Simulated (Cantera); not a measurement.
Cantera run:

```python
import numpy as np
import cantera as ct

gas_names = """
    H2O2 H N2O NH3 O
""".split()
cond_names = """
    Li(cr) Li(L) Li2O(s) Li2O(L) LiOH(s) LiOH(L)
""".split()


def load(file, names, dense=False):
    # The tables refer to 1 bar. Condensed volumes are neglected.
    table = {s.name: s for s in ct.Species.list_from_file(file)}
    out = []
    for n in names:
        d = dict(table[n].input_data)
        d["thermo"] = dict(d["thermo"], **{"reference-pressure": 1e5})
        if dense:
            d["equation-of-state"] = {"model": "constant-volume", "density": "1e6 g/cm^3"}
        out.append(ct.Species.from_dict(d))
    return out


species = {s.name: s for s in load("nasa_gas.yaml", gas_names) + load("nasa_condensed.yaml", cond_names)}
# Each term lists the table entries of one substance; the one whose range holds T is used.
reactions = {
    'H2O2(g) + 4 Li = 2 H(g) + 2 Li2O':
        [(-1, ['H2O2']), (-4, ['Li(cr)', 'Li(L)']), (2, ['H']), (2, ['Li2O(s)', 'Li2O(L)'])],
    'N2O(g) + 6 LiOH = 2 NH3(g) + 7 O(g) + 6 Li':
        [(-1, ['N2O']), (-6, ['LiOH(s)', 'LiOH(L)']), (2, ['NH3']), (7, ['O']), (6, ['Li(cr)', 'Li(L)'])],
}


def pick(names, T):
    return next(species[n] for n in names if species[n].thermo.min_temp <= T <= species[n].thermo.max_temp)


results = []
for label, terms in reactions.items():
    print(label)
    print("     T/K   dH/kJ  dS/(J/K)   dG/kJ   log10 K")
    for T in [723, 873, 1023, 1173, 1323, 1473, 1623, 1773, 1923, 2073]:
        used = [(nu, pick(names, T)) for nu, names in terms]
        dH = sum(nu * s.thermo.h(T) for nu, s in used) / 1e6
        dS = sum(nu * s.thermo.s(T) for nu, s in used) / 1e3
        dG = dH - T * dS / 1e3
        logK = -dG * 1e6 / (ct.gas_constant * T * np.log(10))
        results.append((label, T, dH, dS, dG, logK, [s.name for _, s in used]))
        print(f"{T:8g} {dH:8.1f} {dS:8.1f} {dG:8.1f} {logK:8.2f}")
```

Result:

```
H2O2(g) + 4 Li = 2 H(g) + 2 Li2O
     T/K   dH/kJ  dS/(J/K)   dG/kJ   log10 K
     723   -630.9    -60.1   -587.5    42.44
     873   -626.7    -54.8   -578.9    34.63
    1023   -620.9    -49.6   -570.2    29.11
    1173   -614.9    -44.1   -563.2    25.08
    1323   -608.3    -38.8   -557.0    21.99
    1473   -601.3    -33.8   -551.5    19.56
    1623   -594.1    -29.2   -546.8    17.60
    1773   -587.0    -25.0   -542.8    15.99
    1923   -462.9     42.4   -544.4    14.79
    2073   -456.3     45.7   -551.0    13.88
N2O(g) + 6 LiOH = 2 NH3(g) + 7 O(g) + 6 Li
     T/K   dH/kJ  dS/(J/K)   dG/kJ   log10 K
     723   4489.9   1238.4   3594.5  -259.69
     873   4343.6   1043.9   3432.3  -205.36
    1023   4321.4   1020.4   3277.5  -167.35
    1173   4300.0   1000.9   3126.0  -139.20
    1323   4279.4    984.4   2977.1  -117.54
    1473   4259.6    970.2   2830.5  -100.37
    1623   4240.7    958.0   2685.9   -86.44
    1773   4222.7    947.4   2543.1   -74.92
    1923   4205.8    938.2   2401.7   -65.24
    2073   4189.8    930.2   2261.6   -56.98
```

Source: NASA polynomial tables (part measured, part estimated), evaluated in Cantera. Condensed species are held in their standard states even where they would react or evaporate.
